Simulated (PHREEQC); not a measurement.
Part of a PHREEQC output (ion-association model, phreeqc.dat) (species under 1e-09 mol/kgw left out):

```
Initial solution 1.

-----------------------------Solution composition------------------------------

	Elements           Molality       Moles

	F                 1.155e-02   1.155e-02
	N(-3)             6.200e-05   6.200e-05
	Na                1.100e-02   1.100e-02
	Si                3.100e-05   3.100e-05

----------------------------Description of solution----------------------------

                                       pH  =   4.588      Charge balance
                                       pe  =   4.000
    Specific Conductance (µS/cm,  25°C)  = 1080
                        Density (g/cm³)  =   0.99754
                               Volume (L)  =   1.00295
                        Activity of water  =   1.000
                 Ionic strength (mol/kgw)  =   1.105e-02
                       Mass of water (kg)  =   1.000e+00
                 Total alkalinity (eq/kg)  =  -4.840e-04
                       Temperature (°C)  =  25.00
                  Electrical balance (eq)  =  -6.208e-15
 Percent error, 100*(Cat-|An|)/(Cat+|An|)  =  -0.00
                               Iterations  =   8
                                  Total H  = 1.110132e+02
                                  Total O  = 5.550628e+01

----------------------------Distribution of species----------------------------

                                               Log       Log       Log    mole V
   Species          Molality    Activity  Molality  Activity     Gamma  cm³/mol

   H+              2.834e-05   2.580e-05    -4.548    -4.588    -0.041      0.00
   H2O             5.551e+01   9.996e-01     1.744    -0.000     0.000     18.07
F             1.155e-02
   F-              1.099e-02   9.843e-03    -1.959    -2.007    -0.048     -1.25
   HF              3.798e-04   3.808e-04    -3.420    -3.419     0.001     12.50
   NaF             5.561e-05   5.575e-05    -4.255    -4.254     0.001      7.26
   HF2-            1.602e-05   1.438e-05    -4.795    -4.842    -0.047     22.13
   SiF6-2          1.496e-05   9.816e-06    -4.825    -5.008    -0.183     42.85
N(-3)         6.200e-05
   NH4+            6.200e-05   5.534e-05    -4.208    -4.257    -0.049     18.03
   NH3             1.219e-09   1.223e-09    -8.914    -8.913     0.001     24.42
Na            1.100e-02
   Na+             1.094e-02   9.843e-03    -1.961    -2.007    -0.046     -1.37
   NaF             5.561e-05   5.575e-05    -4.255    -4.254     0.001      7.26
Si            3.100e-05
   H4SiO4          1.604e-05   1.608e-05    -4.795    -4.794     0.001     52.08
   SiF6-2          1.496e-05   9.816e-06    -4.825    -5.008    -0.183     42.85

------------------------------Saturation indices-------------------------------

  Phase               SI** log IAP   log K(298 K,   1 atm)

  Chalcedony       -1.24     -4.79   -3.55  SiO2
  H2(g)           -17.23    -20.33   -3.10  H2
  H2O(g)           -1.50     -0.00    1.50  H2O
  NH3(g)          -10.71     -8.91    1.80  NH3
  O2(g)           -48.83    -51.73   -2.89  O2
  Quartz           -0.81     -4.79   -3.98  SiO2
  SiO2(a)          -2.08     -4.79   -2.71  SiO2

**For a gas, SI = log10(fugacity). Fugacity = pressure * phi / 1 atm.
  For ideal gases, phi = 1.
```

Question: What share of the Si does its main species hold, and what mean charge does dissolved Si carry?

Answer: H4SiO4 holds 52 % of the Si; over all its species the charge per Si is -0.97.

This is a speciation only: nothing precipitates in the calculation. Complexes and solids missing from the database can't appear. SiF6-2 is the database's only silicon fluoride. Rows of some solids may be left out of the saturation table. The pe isn't typed and stays at its default of 4, so the indices of metals, sulfur and redox gases mean little.
